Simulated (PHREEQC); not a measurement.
Solution (25 °C): 1.4 mol/kgw NaOH, 0.0027 mol/kgw Na2B4O7 and 0.2 mol/kgw KBr. Closed to the air; pH follows from the charge balance.

Equilibrium calculation in PHREEQC: Pitzer model, pitzer.dat.

Each row changes one thing in this solution. This is a speciation only: nothing precipitates in the calculation.

```csv
case,pH,B(OH)3 (mol/kgw),SI of NaBO2:4H2O (NaBO2:4H2O),"SI of Boric_acid,s (B(OH)3)"
as made,14.01,1.17e-7,-2.74,-7.04
diluted 5-fold with water,13.29,1.28e-7,-3.91,-6.89
NaOH from 1.4 to 0.14 mol/kgw,12.98,1.38e-6,-3.50,-5.87
NaOH from 1.4 to 2.1 mol/kgw,…,7.53e-8,-2.62,…
KBr from 0.2 to 2 mol/kgw,14.06,1.85e-7,-2.77,-7.06
```

Q: Complete the blanks.

A: 
- NaOH from 1.4 to 2.1 mol/kgw, pH: 14.24
- NaOH from 1.4 to 2.1 mol/kgw, SI of Boric_acid,s (B(OH)3): -7.30

In brines, pH and single-ion activities rest on the MacInnes convention.
